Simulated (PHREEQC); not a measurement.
PHREEQC input (ion-association model, phreeqc.dat):

```
SOLUTION 1
  temp 25
  units mol/kgw
  pH 7 charge
  N(5) 0.17
  S(6) 0.0088
  Zn 0.0088
  Cl 0.00062
  K 0.00062
END
```

Output (species under 1e-12 mol/kgw left out):

```
Initial solution 1.

-----------------------------Solution composition------------------------------

	Elements           Molality       Moles

	Cl                6.200e-04   6.200e-04
	K                 6.200e-04   6.200e-04
	N(5)              1.700e-01   1.700e-01
	S(6)              8.800e-03   8.800e-03
	Zn                8.800e-03   8.800e-03

----------------------------Description of solution----------------------------

                                       pH  =   0.885      Charge balance
                                       pe  =   4.000
    Specific Conductance (µS/cm,  25°C)  = 55777
                        Density (g/cm³)  =   1.00397
                               Volume (L)  =   1.00817
                        Activity of water  =   0.994
                 Ionic strength (mol/kgw)  =   1.906e-01
                       Mass of water (kg)  =   1.000e+00
                 Total alkalinity (eq/kg)  =  -1.700e-01
                       Temperature (°C)  =  25.00
                  Electrical balance (eq)  =  -9.584e-16
 Percent error, 100*(Cat-|An|)/(Cat+|An|)  =  -0.00
                               Iterations  =   8
                                  Total H  = 1.111824e+02
                                  Total O  = 5.605142e+01

----------------------------Distribution of species----------------------------

                                               Log       Log       Log    mole V
   Species          Molality    Activity  Molality  Activity     Gamma  cm³/mol

   H+              1.629e-01   1.302e-01    -0.788    -0.885    -0.097      0.00
   H2O             5.551e+01   9.940e-01     1.744    -0.003     0.000     18.07
Cl            6.200e-04
   Cl-             6.157e-04   4.428e-04    -3.211    -3.354    -0.143     18.45
   ZnCl+           4.274e-06   3.086e-06    -5.369    -5.511    -0.141    -14.34
   ZnCl2           1.369e-09   1.431e-09    -8.863    -8.844     0.019    102.03
K             6.200e-04
   K+              6.183e-04   4.424e-04    -3.209    -3.354    -0.145      9.33
   KSO4-           1.750e-06   1.311e-06    -5.757    -5.883    -0.125     34.49
N(5)          1.700e-01
   NO3-            1.700e-01   1.188e-01    -0.770    -0.925    -0.156     29.89
S(6)          8.800e-03
   HSO4-           7.131e-03   5.337e-03    -2.147    -2.273    -0.126     40.64
   SO4-2           1.417e-03   4.216e-04    -2.849    -3.375    -0.526     16.04
   ZnSO4           2.449e-04   2.559e-04    -3.611    -3.592     0.019     21.71
   Zn(SO4)2-2      2.795e-06   8.771e-07    -5.554    -6.057    -0.503    -10.20
   KSO4-           1.750e-06   1.311e-06    -5.757    -5.883    -0.125     34.49
Zn            8.800e-03
   Zn+2            8.548e-03   2.589e-03    -2.068    -2.587    -0.519    -24.50
   ZnSO4           2.449e-04   2.559e-04    -3.611    -3.592     0.019     21.71
   ZnCl+           4.274e-06   3.086e-06    -5.369    -5.511    -0.141    -14.34
   Zn(SO4)2-2      2.795e-06   8.771e-07    -5.554    -6.057    -0.503    -10.20
   ZnCl2           1.369e-09   1.431e-09    -8.863    -8.844     0.019    102.03
   ZnOH+           2.896e-11   2.167e-11   -10.538   -10.664    -0.126     (0)

------------------------------Saturation indices-------------------------------

  Phase               SI** log IAP   log K(298 K,   1 atm)

  H2(g)            -9.82    -12.92   -3.10  H2
  H2O(g)           -1.51     -0.00    1.50  H2O
  O2(g)           -63.65    -66.54   -2.89  O2
  Sylvite          -7.61     -6.71    0.90  KCl
  Zn(OH)2(e)      -12.32     -0.82   11.50  Zn(OH)2

**For a gas, SI = log10(fugacity). Fugacity = pressure * phi / 1 atm.
  For ideal gases, phi = 1.
```

Precipitation was switched off in this run. Rows of some solids may be left out of the saturation table. The pe isn't typed and stays at its default of 4, so the indices of metals, sulfur and redox gases mean little.
